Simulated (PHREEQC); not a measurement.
PHREEQC input (ion-association model, phreeqc.dat):

```
SOLUTION_MASTER_SPECIES
  Tma  Tma+  0  Tma  74.145  # tetramethylammonium, taken as a free cation
SOLUTION_SPECIES
  Tma+ = Tma+
    -log_k 0
    -gamma 4.0 0
SOLUTION 1
  temp 36
  units mol/kgw
  pH 7 charge
  F 0.03515
  Tma 0.00015
END
```

Output (species under 1e-08 mol/kgw left out):

```
Initial solution 1.

-----------------------------Solution composition------------------------------

	Elements           Molality       Moles

	F                 3.515e-02   3.515e-02
	Tma               1.500e-04   1.500e-04

----------------------------Description of solution----------------------------

                                       pH  =   2.374      Charge balance
                                       pe  =   4.000
    Specific Conductance (µS/cm,  36°C)  = 2172
                        Density (g/cm³)  =   0.99400
                               Volume (L)  =   1.00675
                        Activity of water  =   0.999
                 Ionic strength (mol/kgw)  =   4.679e-03
                       Mass of water (kg)  =   1.000e+00
                 Total alkalinity (eq/kg)  =  -3.500e-02
                       Temperature (°C)  =  36.00
                  Electrical balance (eq)  =  -4.808e-14
 Percent error, 100*(Cat-|An|)/(Cat+|An|)  =  -0.00
                               Iterations  =   8
                                  Total H  = 1.110474e+02
                                  Total O  = 5.550622e+01

----------------------------Distribution of species----------------------------

                                               Log       Log       Log    mole V
   Species          Molality    Activity  Molality  Activity     Gamma  cm³/mol

   H+              4.529e-03   4.231e-03    -2.344    -2.374    -0.030      0.00
   H2O             5.551e+01   9.993e-01     1.744    -0.000     0.000     18.13
F             3.515e-02
   HF              2.996e-02   2.999e-02    -1.523    -1.523     0.000     12.93
   F-              4.165e-03   3.860e-03    -2.380    -2.413    -0.033     -1.26
   HF2-            5.140e-04   4.768e-04    -3.289    -3.322    -0.033     22.47
Tma           1.500e-04
   Tma+            1.500e-04   1.391e-04    -3.824    -3.857    -0.033     (0)

------------------------------Saturation indices-------------------------------

  Phase               SI** log IAP   log K(309 K,   1 atm)

  H2(g)           -12.82    -15.94   -3.12  H2
  H2O(g)           -1.23     -0.00    1.23  H2O
  O2(g)           -54.11    -57.07   -2.96  O2

**For a gas, SI = log10(fugacity). Fugacity = pressure * phi / 1 atm.
  For ideal gases, phi = 1.
```

Precipitation was switched off in this run. Species that the database lacks are ignored. (CH3)4N+ isn't in the database: it is added as a free cation with an ion size of 4 Å. Away from 25 °C the constants follow the database's enthalpies or fits; those with neither stay at their 25 °C values. Rows of some solids may be left out of the saturation table. The pe isn't typed and stays at its default of 4, so the indices of metals, sulfur and redox gases mean little. The printed conductance leaves out ions that have no diffusion coefficient in the database. Solids whose constants lack an enthalpy keep their 25 °C log K in the table.
